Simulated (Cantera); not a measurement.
Feed: 1 mol CH3Cl, 1.1 mol F2, 2.1 mol H2, equilibrated at 750 °C and 3200 Pa.

Method: chemical equilibrium by Gibbs-energy minimisation in Cantera with the NASA 1993 tables (ideal gas, pure condensed phases). Candidate condensed phases: C, C6H6, C7H8, C8H18; 118 gas species. Equilibrium is a limit: real reactors are often held back by kinetics, nucleation or transport.

Base state: HF 0.423, H2 0.384, HCl 0.192, CH4 0.000354 (mole fractions); condensed: C(graphite).

**Question.** What changes in the equilibrium state with this change: CH3Cl replaced by CHF3?

**Answer.** 
```
species             before    after
----------------  --------  -------
HF                   0.423    1.000
H2                   0.384  7.54e-7
HCl                  0.192        0
CH4               0.000354    <1e-9
C(graphite), mol     0.998    1.000
```
